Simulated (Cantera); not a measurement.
A Cantera script and its output.

```python
import numpy as np
import cantera as ct

gas = ct.Solution("gri30.yaml")
gas.TPX = 1175, 38000, {'CH4': 1, 'C2H6': 0.18, 'C3H8': 0.3, 'O2': 1.88, 'N2': 7.06, 'H2O': 1.3}
reactor = ct.IdealGasConstPressureReactor(gas, energy="on", clone=False)
net = ct.ReactorNet([reactor])
net.rtol, net.atol = 1e-08, 1e-16
show = ['CH4', 'C2H6', 'C3H8', 'CH2O', 'H2O2']
times = np.geomspace(1e-06, 0.3, 14)

steps = ct.SolutionArray(gas, extra=["t"])
rows = []
print(f"{'t/s':>10s}{'T/K':>9s}{'P/Pa':>11s}" + "".join(f"{s:>11s}" for s in show))
for t in times:
    while net.time < t:
        t_next = net.step()
        steps.append(gas.state, t=t_next)
    rows.append([np.interp(t, steps.t, y) for y in (steps.T, steps.P, *steps(*show).X.T)])
    print(f"{t:10.3e}{rows[-1][0]:9.1f}{rows[-1][1]:11.4g}" + "".join(f"{x:11.3e}" for x in rows[-1][2:]))
rate = np.gradient(steps.T, steps.t)
print("integrator steps:", len(steps.t))
if steps.T.max() > steps.T[0] + 200:
    print(f"time of steepest temperature rise: {steps.t[rate.argmax()]:.4e} s")
gas.TPX = 1175, 38000, {'CH4': 1, 'C2H6': 0.18, 'C3H8': 0.3, 'O2': 1.88, 'N2': 7.06, 'H2O': 1.3}
gas.equilibrate("HP")
print(f"equilibrium (HP): T = {gas.T:.1f} K  " + "  ".join(f"{s} {gas[s].X[0]:.3e}" for s in show))
```

It prints:

```
       t/s      T/K       P/Pa        CH4       C2H6       C3H8       CH2O       H2O2
 1.000e-06   1175.0    3.8e+04  8.532e-02  1.536e-02  2.560e-02  9.249e-12  6.175e-13
 2.638e-06   1175.0    3.8e+04  8.532e-02  1.536e-02  2.560e-02  6.791e-11  9.774e-12
 6.960e-06   1175.0    3.8e+04  8.532e-02  1.536e-02  2.560e-02  5.126e-10  1.514e-10
 1.836e-05   1175.0    3.8e+04  8.532e-02  1.536e-02  2.560e-02  4.276e-09  2.039e-09
 4.845e-05   1175.0    3.8e+04  8.532e-02  1.536e-02  2.559e-02  4.384e-08  2.151e-08
 1.278e-04   1174.9    3.8e+04  8.532e-02  1.536e-02  2.559e-02  5.608e-07  1.809e-07
 3.372e-04   1174.8    3.8e+04  8.532e-02  1.535e-02  2.556e-02  8.043e-06  1.256e-06
 8.896e-04   1174.8    3.8e+04  8.529e-02  1.529e-02  2.541e-02  8.323e-05  4.863e-06
 2.347e-03   1175.4    3.8e+04  8.516e-02  1.511e-02  2.486e-02  3.841e-04  8.010e-06
 6.192e-03   1178.9    3.8e+04  8.463e-02  1.447e-02  2.302e-02  1.349e-03  1.518e-05
 1.634e-02   2096.8    3.8e+04  1.933e-03  2.279e-07  2.368e-11  7.540e-06  2.278e-10
 4.310e-02   2075.8    3.8e+04  8.978e-06  4.708e-12  2.128e-18  2.642e-08  1.557e-10
 1.137e-01   2074.7    3.8e+04  1.895e-11  4.083e-23  2.278e-34  3.658e-09  1.869e-10
 3.000e-01   2074.8    3.8e+04  1.798e-11  3.151e-23  1.314e-34  3.658e-09  1.873e-10
integrator steps: 2120
time of steepest temperature rise: 1.4574e-02 s
equilibrium (HP): T = 2075.1 K  CH4 2.003e-11  C2H6 3.781e-23  C3H8 1.644e-34  CH2O 3.657e-09  H2O2 1.878e-10
```

Computed with Cantera and GRI-Mech 3.0 (53 species, 325 reactions). GRI-Mech 3.0 was tuned for natural gas; its chemistry of propane as a main component is partial and can be far from experiment.
